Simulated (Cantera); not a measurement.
What does this Cantera script print?

```python
import numpy as np
import cantera as ct

gas = ct.Solution("gri30.yaml")


def delay(T, t_max=10):
    gas.TPX = T, 980000, {'C2H4': 1, 'O2': 2.73, 'N2': 10.3}
    reactor = ct.IdealGasConstPressureReactor(gas, clone=False)
    net = ct.ReactorNet([reactor])
    net.rtol, net.atol = 1e-8, 1e-16
    while net.time < t_max:
        t_old, T_old = net.time, reactor.T
        net.step()
        if reactor.T > T + 400:  # ignition: a rise of 400 K
            return t_old + (T + 400 - T_old) / (reactor.T - T_old) * (net.time - t_old)
    return np.nan


taus = []
for T in [1150, 1225, 1300, 1375, 1450, 1525, 1600, 1675, 1750]:
    taus.append(delay(T))
    print(f"T0 = {T:6g} K   tau = {taus[-1]:.4e} s")
```

It prints:

```
T0 =   1150 K   tau = 3.3094e-03 s
T0 =   1225 K   tau = 5.0945e-04 s
T0 =   1300 K   tau = 9.5675e-05 s
T0 =   1375 K   tau = 2.2927e-05 s
T0 =   1450 K   tau = 8.5470e-06 s
T0 =   1525 K   tau = 4.6530e-06 s
T0 =   1600 K   tau = 3.0359e-06 s
T0 =   1675 K   tau = 2.1806e-06 s
T0 =   1750 K   tau = 1.6609e-06 s
```

Model: GRI-Mech 3.0 (53 species, 325 reactions), integrated in Cantera. GRI-Mech 3.0 was tuned for natural gas; its chemistry of ethylene as a main component is partial and can be far from experiment.
